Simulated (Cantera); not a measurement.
Input (Python, Cantera) and output of one run.

```python
import numpy as np
import cantera as ct

gas_names = """
    ZrO2 N2O O
""".split()
cond_names = """
    ZrN(s) ZrN(L) Zr(a) Zr(b) Zr(L) ZrO2(a) ZrO2(b) ZrO2(L)
""".split()


# ... load() reads the species with a 1 bar reference pressure and builds the phases ...
species = {s.name: s for s in load("nasa_gas.yaml", gas_names) + load("nasa_condensed.yaml", cond_names)}
# Each term lists the table entries of one substance; the one whose range holds T is used.
reactions = {
    'ZrO2(g) + 4 ZrN = 5 Zr + 2 N2O(g)':
        [(-1, ['ZrO2']), (-4, ['ZrN(s)', 'ZrN(L)']), (5, ['Zr(a)', 'Zr(b)', 'Zr(L)']), (2, ['N2O'])],
    'ZrO2 = Zr + 2 O(g)':
        [(-1, ['ZrO2(a)', 'ZrO2(b)', 'ZrO2(L)']), (1, ['Zr(a)', 'Zr(b)', 'Zr(L)']), (2, ['O'])],
}


def pick(names, T):
    return next(species[n] for n in names if species[n].thermo.min_temp <= T <= species[n].thermo.max_temp)


results = []
for label, terms in reactions.items():
    print(label)
    print("     T/K   dH/kJ  dS/(J/K)   dG/kJ   log10 K")
    for T in [300, 1098, 1173, 1248, 1323, 1398, 1473, 1548, 1623]:
        used = [(nu, pick(names, T)) for nu, names in terms]
        dH = sum(nu * s.thermo.h(T) for nu, s in used) / 1e6
        dS = sum(nu * s.thermo.s(T) for nu, s in used) / 1e3
        dG = dH - T * dS / 1e3
        logK = -dG * 1e6 / (ct.gas_constant * T * np.log(10))
        results.append((label, T, dH, dS, dG, logK, [s.name for _, s in used]))
        print(f"{T:8g} {dH:8.1f} {dS:8.1f} {dG:8.1f} {logK:8.2f}")
```

Result:

```
ZrO2(g) + 4 ZrN = 5 Zr + 2 N2O(g)
     T/K   dH/kJ  dS/(J/K)   dG/kJ   log10 K
     300   1910.4    204.9   1848.9  -321.92
    1098   1903.0    191.5   1692.7   -80.52
    1173   1922.5    208.8   1677.6   -74.71
    1248   1921.2    207.7   1662.0   -69.56
    1323   1919.9    206.7   1646.5   -65.01
    1398   1918.6    205.7   1631.0   -60.94
    1473   1917.3    204.8   1615.6   -57.29
    1548   1916.1    204.0   1600.3   -54.00
    1623   1915.0    203.3   1585.0   -51.01
ZrO2 = Zr + 2 O(g)
     T/K   dH/kJ  dS/(J/K)   dG/kJ   log10 K
     300   1595.8    310.7   1502.6  -261.63
    1098   1595.8    312.5   1252.7   -59.59
    1173   1599.5    315.8   1229.1   -54.73
    1248   1598.9    315.3   1205.4   -50.45
    1323   1598.3    314.8   1181.8   -46.66
    1398   1597.7    314.4   1158.2   -43.27
    1473   1597.1    313.9   1134.6   -40.24
    1548   1590.9    309.8   1111.4   -37.50
    1623   1590.7    309.7   1088.2   -35.02
```

Cantera with NASA thermochemical tables; ideal gases at 1 bar, condensed phases pure. ZrN: taken at fixed stoichiometry. Condensed species are held in their standard states even where they would react or evaporate.
